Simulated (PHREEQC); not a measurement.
PHREEQC input (ion-association model, phreeqc.dat):

```
SOLUTION 1
  temp 18
  units mol/kgw
  pH 7 charge
  F 0.0476
  N(-3) 0.019
  Si 0.0016
  P 4e-05
END
```

Output:

```
Initial solution 1.

-----------------------------Solution composition------------------------------

	Elements           Molality       Moles

	F                 4.760e-02   4.760e-02
	N(-3)             1.900e-02   1.900e-02
	P                 4.000e-05   4.000e-05
	Si                1.600e-03   1.600e-03

----------------------------Description of solution----------------------------

                                       pH  =   2.959      Charge balance
                                       pe  =   4.000
    Specific Conductance (µS/cm,  18°C)  = 2083
                        Density (g/cm³)  =   0.99926
                               Volume (L)  =   1.00206
                        Activity of water  =   0.999
                 Ionic strength (mol/kgw)  =   2.184e-02
                       Mass of water (kg)  =   1.000e+00
                 Total alkalinity (eq/kg)  =  -2.864e-02
                       Temperature (°C)  =  18.00
                  Electrical balance (eq)  =   3.036e-17
 Percent error, 100*(Cat-|An|)/(Cat+|An|)  =   0.00
                               Iterations  =  11
                                  Total H  = 1.111108e+02
                                  Total O  = 5.550638e+01

----------------------------Distribution of species----------------------------

                                               Log       Log       Log    mole V
   Species          Molality    Activity  Molality  Activity     Gamma  cm³/mol

   H+              1.239e-03   1.100e-03    -2.907    -2.959    -0.052      0.00
   OH-             6.124e-12   5.288e-12   -11.213   -11.277    -0.064     -4.31
   H2O             5.551e+01   9.990e-01     1.744    -0.000     0.000     18.04
F             4.760e-02
   HF              1.986e-02   1.996e-02    -1.702    -1.700     0.002     12.15
   F-              1.587e-02   1.370e-02    -1.800    -1.863    -0.064     -1.32
   SiF6-2          1.600e-03   9.208e-04    -2.796    -3.036    -0.240     42.47
   HF2-            1.138e-03   9.876e-04    -2.944    -3.005    -0.062     21.79
H(0)          1.830e-17
   H2              9.149e-18   9.195e-18   -17.039   -17.036     0.002     28.61
N(-3)         1.900e-02
   NH4+            1.900e-02   1.630e-02    -1.721    -1.788    -0.066     17.80
   NH3             5.064e-09   5.090e-09    -8.295    -8.293     0.002     24.08
O(0)          0.000e+00
   O2              0.000e+00   0.000e+00   -60.624   -60.621     0.002     29.80
P             4.000e-05
   H2PO4-          3.542e-05   3.092e-05    -4.451    -4.510    -0.059     33.49
   H3PO4           4.573e-06   4.596e-06    -5.340    -5.338     0.002     46.99
   HPO4-2          2.914e-09   1.677e-09    -8.536    -8.775    -0.240      7.31
   PO4-3           2.172e-18   5.957e-19   -17.663   -18.225    -0.562    -21.74
Si            1.600e-03
   SiF6-2          1.600e-03   9.208e-04    -2.796    -3.036    -0.240     42.47
   H4SiO4          3.222e-11   3.238e-11   -10.492   -10.490     0.002     52.73
   H3SiO4-         3.885e-18   3.365e-18   -17.411   -17.473    -0.062     27.87
   H2SiO4-2        2.229e-28   1.294e-28   -27.652   -27.888    -0.236     (0)

------------------------------Saturation indices-------------------------------

  Phase               SI** log IAP   log K(291 K,   1 atm)

  Chalcedony       -6.85    -10.49   -3.63  SiO2
  H2(g)           -13.95    -17.04   -3.08  H2
  H2O(g)           -1.69     -0.00    1.69  H2O
  NH3(g)          -10.24     -8.29    1.95  NH3
  O2(g)           -57.78    -60.62   -2.84  O2
  Quartz           -6.40    -10.49   -4.09  SiO2
  SiO2(a)          -7.72    -10.49   -2.77  SiO2

**For a gas, SI = log10(fugacity). Fugacity = pressure * phi / 1 atm.
  For ideal gases, phi = 1.
```

Precipitation was switched off in this run. SiF6-2 is the database's only silicon fluoride. Rows of some solids may be left out of the saturation table. The pe isn't typed and stays at its default of 4, so the indices of metals, sulfur and redox gases mean little. The printed conductance leaves out ions that have no diffusion coefficient in the database. Solids whose constants lack an enthalpy keep their 25 °C log K in the table.
